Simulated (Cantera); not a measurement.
Source: NASA polynomial tables (part measured, part estimated), evaluated in Cantera. Values are per mole of reaction as written; species without (g) are pure solids or liquids, kept so even where they would boil at 1 bar.

Task: Between 350 and 1250 K, where is each reaction favourable under standard conditions?
- 4 K(g) + C3H8(g) + 2 H2S(g) ⇌ 3 CH4(g) + 2 K2S
- CS2(g) + 4 K(g) + 3 CH4(g) ⇌ 2 K2S + 4 CH3(g)

Result: 
- 4 K(g) + C3H8(g) + 2 H2S(g) ⇌ 3 CH4(g) + 2 K2S: ΔG° is -1001 kJ at 350 K and -555 kJ at 1250 K; it stays negative (K > 1). ΔH° is -1078 kJ and ΔS° -418 J/K at 1250 K.
- CS2(g) + 4 K(g) + 3 CH4(g) ⇌ 2 K2S + 4 CH3(g): ΔG° is -264 kJ at 350 K and 65 kJ at 1250 K; it changes sign between 950 and 1050 K. ΔH° is -290 kJ and ΔS° -284 J/K at 1250 K.
